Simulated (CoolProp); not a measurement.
A simple Rankine cycle with CF3OCH3 (HFE-143m): condensing at 320.15 K, boiler at 2.72 MPa, turbine inlet 365.1 K, turbine efficiency 0.9, pump efficiency 0.6, no recuperator. Each further row changes one setting.

Computed with CoolProp (reference Helmholtz-energy equation of state, Akasaka 2012).

```
case                             thermal efficiency (%)  net work (kJ/kg)  heat in (kJ/kg)  turbine exit temperature (K)  volume ratio over the turbine
-------------------------------  ----------------------  ----------------  ---------------  ----------------------------  -----------------------------
as stated                                           ___              13.5              169                         320.2                            ___
turbine inlet 385.1 K                               ___              17.1              204                         345.3                           2.86
condensing temperature 312.15 K                     9.4              17.0              182                         312.1                           3.95
boiler pressure 1.9 MPa                             5.7              11.0              193                           ___                           1.91
turbine efficiency 0.8                              6.9              11.7              169                         321.0                            ___
```

Task: What belongs in the gaps?

Result: 
- as stated, thermal efficiency (%): 8.0
- as stated, volume ratio over the turbine: 3.16
- turbine inlet 385.1 K, thermal efficiency (%): 8.4
- boiler pressure 1.9 MPa, turbine exit temperature (K): 341.5
- turbine efficiency 0.8, volume ratio over the turbine: 3.20

The expansion ends wet for: as stated; condensing temperature 312.15 K.
